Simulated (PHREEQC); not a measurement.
# Alkaline etch or developer: an equilibrium model

Dissolve 0.29 mol NH3, 0.00063 mol H4SiO4 and 0.033 mol K3PO4 per kg of water at 25 °C. Closed to the air; pH follows from the charge balance.

Equilibrium calculation in PHREEQC: ion-association model, phreeqc.dat.

Give the saturation index SI = log(IAP/K) of SiO2(a) (SiO2), Quartz (SiO2), Chalcedony (SiO2), before anything precipitates. Which could form?

SiO2(a) -2.76; Quartz -1.49; Chalcedony -1.92. All of them are undersaturated. (pH 11.92.)

A positive SI says that a solid can form, not how fast.
